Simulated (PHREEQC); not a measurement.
Solution (25 °C): 4.2 mmol/kgw CsF, 0.2 mmol/kgw (CH3)4NF and 53 mmol/kgw (NH4)2HPO4. Closed to the air; pH follows from the charge balance.

Model: ion-association model, wateq4f.dat, run in PHREEQC.

Each row changes one thing in this solution. Precipitation was switched off in this run.

| case | pH | ionic strength (mol/kgw) | HF (mol/kgw) |
|---|---|---|---|
| as made | 7.94 | 0.156 | 5.30e-8 |
| (CH3)4NF replaced by (CH3)4NCl at the same molality | 7.94 | 0.156 | 5.06e-8 |
| temperature from 25 to 15 °C | 8.12 | ___ | 2.98e-8 |
| diluted 5-fold with water | ___ | 0.0307 | 1.12e-8 |
| diluted 10-fold with water | 8.01 | ___ | 5.65e-9 |
| (NH4)2HPO4 left out | 7.42 | ___ | 2.35e-7 |
| 0.0046 mol/kgw KOH added | 8.20 | 0.159 | 2.92e-8 |

Task: What belongs in the gaps?

Result: 
- temperature from 25 to 15 °C, ionic strength (mol/kgw): 0.158
- diluted 5-fold with water, pH: 8.00
- diluted 10-fold with water, ionic strength (mol/kgw): 0.0153
- (NH4)2HPO4 left out, ionic strength (mol/kgw): 0.00440

Species that the database lacks are ignored. (CH3)4N+ isn't in the database: it is added as a free cation with an ion size of 4 Å. H3PO4, which wateq4f.dat lacks, is added to it with the constant of phreeqc.dat.
